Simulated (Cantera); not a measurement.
Standard-state values (1 bar) from the NASA 1993 polynomials, evaluated with Cantera. Values are per mole of reaction as written; species without (g) are pure solids or liquids, kept so even where they would boil at 1 bar.

N2(g) + MgO = Mg(g) + N2O(g)

```tsv
T (K)	ΔH° (kJ)	ΔS° (J/K)	ΔG° (kJ)	log10 K
1525	(withheld)	(withheld)	(withheld)	(withheld)
1625	819.1	136.3	597.6	-19.21
1725	818.2	135.8	583.9	-17.68
1825	817.3	135.3	570.4	-16.33
1925	816.3	134.8	556.9	-15.11
2025	815.4	134.3	543.4	-14.02
2125	814.4	133.8	530.0	-13.03
2225	(withheld)	(withheld)	(withheld)	(withheld)
2325	812.4	132.9	503.4	-11.31
2425	811.3	132.5	490.1	-10.56
2525	(withheld)	(withheld)	(withheld)	(withheld)
```

Question: Fill in the missing entries.

Answer: 
- 1525, ΔH° (kJ): 820.0
- 1525, ΔS° (J/K): 136.9
- 1525, ΔG° (kJ): 611.2
- 1525, log10 K: -20.93
- 2225, ΔH° (kJ): 813.4
- 2225, ΔS° (J/K): 133.4
- 2225, ΔG° (kJ): 516.7
- 2225, log10 K: -12.13
- 2525, ΔH° (kJ): 810.2
- 2525, ΔS° (J/K): 132.0
- 2525, ΔG° (kJ): 476.9
- 2525, log10 K: -9.86
